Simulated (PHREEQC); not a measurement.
# Acid rinse or clean

Solution (25 °C): 0.17 mol/kgw H2SO4, 0.076 mol/kgw FeCl3 and 0.00053 mol/kgw MgCl2. Closed to the air; pH follows from the charge balance.

The numbers come from PHREEQC with the ion-association model, phreeqc.dat.

Q: Give the saturation index SI = log(IAP/K) of Hematite (Fe2O3), Fe(OH)3(a) (Fe(OH)3), Goethite (FeOOH), before anything precipitates. Which could form?

A: Hematite +1.92; Fe(OH)3(a) -5.94; Goethite -0.05. Supersaturated: Hematite. (pH 0.77.)
